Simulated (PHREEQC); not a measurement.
PHREEQC input (ion-association model, wateq4f.dat):

```
SOLUTION 1
  temp 25
  units mol/kgw
  pH 7 charge
  N(5) 0.04
  Cu(2) 0.02
  S(6) 6.6e-06
  Na 1.32e-05
END
```

Output (species under 1e-08 mol/kgw left out):

```
Initial solution 1.

-----------------------------Solution composition------------------------------

	Elements           Molality       Moles

	Cu(2)             2.000e-02   2.000e-02
	N(5)              4.000e-02   4.000e-02
	Na                1.320e-05   1.320e-05
	S(6)              6.600e-06   6.600e-06

----------------------------Description of solution----------------------------

                                       pH  =   4.588      Charge balance
                                       pe  =   4.000
                        Activity of water  =   0.999
                 Ionic strength (mol/kgw)  =   5.999e-02
                       Mass of water (kg)  =   1.000e+00
                 Total alkalinity (eq/kg)  =   1.487e-11
                       Temperature (°C)  =  25.00
                  Electrical balance (eq)  =   2.610e-11
 Percent error, 100*(Cat-|An|)/(Cat+|An|)  =   0.00
                               Iterations  =   8
                                  Total H  = 1.110125e+02
                                  Total O  = 5.562627e+01

----------------------------Distribution of species----------------------------

                                               Log       Log       Log    mole V
   Species          Molality    Activity  Molality  Activity     Gamma  cm³/mol

   H+              3.054e-05   2.585e-05    -4.515    -4.588    -0.072      0.00
   H2O             5.551e+01   9.990e-01     1.744    -0.000     0.000     18.07
Cu(2)         2.000e-02
   Cu+2            1.997e-02   9.190e-03    -1.700    -2.037    -0.337     (0)
   Cu2(OH)2+2      1.278e-05   5.520e-06    -4.893    -5.258    -0.365     (0)
   CuOH+           4.415e-06   3.552e-06    -5.355    -5.450    -0.095     (0)
   CuSO4           2.952e-06   2.993e-06    -5.530    -5.524     0.006     (0)
   Cu(OH)2         2.829e-07   2.868e-07    -6.548    -6.542     0.006     (0)
N(5)          4.000e-02
   NO3-            4.000e-02   3.173e-02    -1.398    -1.499    -0.101     (0)
Na            1.320e-05
   Na+             1.320e-05   1.073e-05    -4.879    -4.969    -0.090     (0)
S(6)          6.600e-06
   SO4-2           3.643e-06   1.595e-06    -5.439    -5.797    -0.359     (0)
   CuSO4           2.952e-06   2.993e-06    -5.530    -5.524     0.006     (0)

------------------------------Saturation indices-------------------------------

  Phase               SI** log IAP   log K(298 K,   1 atm)

  Antlerite        -1.85      6.44    8.29  Cu3(OH)4SO4
  Brochantite      -1.76     13.58   15.34  Cu4(OH)6SO4
  Chalcanthite     -5.20     -7.84   -2.64  CuSO4:5H2O
  Cu(OH)2          -1.50      7.14    8.64  Cu(OH)2
  Cu2(OH)3NO3      -1.05      8.19    9.24  Cu2(OH)3NO3
  CuOCuSO4        -12.23     -0.70   11.53  CuO:CuSO4
  CuSO4           -10.84     -7.83    3.01  CuSO4
  H2(g)           -17.18    -20.33   -3.15  H2
  H2O(g)           -1.51     -0.00    1.51  H2O
  Langite          -3.21     13.58   16.79  Cu4(OH)6SO4:H2O
  Mirabilite      -14.63    -15.74   -1.11  Na2SO4:10H2O
  O2(g)           -48.84    -51.73   -2.89  O2
  Tenorite         -0.48      7.14    7.62  CuO
  Thenardite      -15.56    -15.74   -0.18  Na2SO4

**For a gas, SI = log10(fugacity). Fugacity = pressure * phi / 1 atm.
  For ideal gases, phi = 1.
```

Precipitation was switched off in this run. Rows of some solids may be left out of the saturation table. The pe isn't typed and stays at its default of 4, so the indices of metals, sulfur and redox gases mean little.
